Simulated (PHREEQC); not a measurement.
Part of a PHREEQC output (ion-association model, wateq4f.dat) (species under 1e-09 mol/kgw left out):

```
Initial solution 1.

-----------------------------Solution composition------------------------------

	Elements           Molality       Moles

	Al                4.800e-02   4.800e-02
	Mg                2.400e-02   2.400e-02
	S(6)              9.605e-02   9.605e-02

----------------------------Description of solution----------------------------

                                       pH  =   3.980      Charge balance
                                       pe  =   4.000
                        Activity of water  =   0.998
                 Ionic strength (mol/kgw)  =   1.332e-01
                       Mass of water (kg)  =   1.000e+00
                 Total alkalinity (eq/kg)  =  -1.040e-04
                       Temperature (°C)  =  20.00
                  Electrical balance (eq)  =  -6.423e-10
 Percent error, 100*(Cat-|An|)/(Cat+|An|)  =  -0.00
                               Iterations  =  12
                                  Total H  = 1.110128e+02
                                  Total O  = 5.589058e+01

----------------------------Distribution of species----------------------------

                                               Log       Log       Log    mole V
   Species          Molality    Activity  Molality  Activity     Gamma  cm³/mol

   H+              1.284e-04   1.046e-04    -3.891    -3.980    -0.089      0.00
   H2O             5.551e+01   9.982e-01     1.744    -0.001     0.000     18.05
Al            4.800e-02
   AlSO4+          3.229e-02   2.449e-02    -1.491    -1.611    -0.120     (0)
   Al(SO4)2-       1.070e-02   8.114e-03    -1.971    -2.091    -0.120     (0)
   Al+3            4.867e-03   7.713e-04    -2.313    -3.113    -0.800     (0)
   AlOH+2          1.478e-04   5.261e-05    -3.830    -4.279    -0.449     (0)
   Al(OH)2+        3.248e-06   2.509e-06    -5.488    -5.600    -0.112     (0)
   AlHSO4+2        6.292e-07   2.181e-07    -6.201    -6.661    -0.460     (0)
   Al(OH)3         2.338e-09   2.411e-09    -8.631    -8.618     0.013     (0)
Mg            2.400e-02
   Mg+2            1.322e-02   5.040e-03    -1.879    -2.298    -0.419     (0)
   MgSO4           1.078e-02   1.112e-02    -1.967    -1.954     0.013     (0)
S(6)          9.605e-02
   AlSO4+          3.229e-02   2.449e-02    -1.491    -1.611    -0.120     (0)
   SO4-2           3.146e-02   1.073e-02    -1.502    -1.970    -0.467     (0)
   MgSO4           1.078e-02   1.112e-02    -1.967    -1.954     0.013     (0)
   Al(SO4)2-       1.070e-02   8.114e-03    -1.971    -2.091    -0.120     (0)
   HSO4-           1.293e-04   9.806e-05    -3.889    -4.008    -0.120     (0)
   AlHSO4+2        6.292e-07   2.181e-07    -6.201    -6.661    -0.460     (0)

------------------------------Saturation indices-------------------------------

  Phase               SI** log IAP   log K(293 K,   1 atm)

  Al(OH)3(a)       -2.31      8.83   11.13  Al(OH)3
  Basaluminite      2.67     25.37   22.70  Al4(OH)10SO4
  Boehmite         -0.11      8.83    8.94  AlOOH
  Brucite         -11.52      5.66   17.18  Mg(OH)2
  Diaspore          1.64      8.83    7.19  AlOOH
  Epsomite         -2.10     -4.27   -2.18  MgSO4:7H2O
  Gibbsite          0.43      8.83    8.40  Al(OH)3
  H2(g)           -15.96    -19.09   -3.13  H2
  H2O(g)           -1.64     -0.00    1.64  H2O
  Jurbanite         2.13     -1.10   -3.23  AlOHSO4
  O2(g)           -52.99    -55.85   -2.85  O2

**For a gas, SI = log10(fugacity). Fugacity = pressure * phi / 1 atm.
  For ideal gases, phi = 1.
```

### Question
What share of the Al does its main species hold, and what mean charge does dissolved Al carry?

### Answer
AlSO4+ holds 67 % of the Al; over all its species the charge per Al is 0.76.

No solid was allowed to form. Examples of supersaturated solids here: Basaluminite, Gibbsite (slow to form). Others may be too. Complexes and solids missing from the database can't appear. Rows of some solids may be left out of the saturation table. The pe isn't typed and stays at its default of 4, so the indices of metals, sulfur and redox gases mean little.
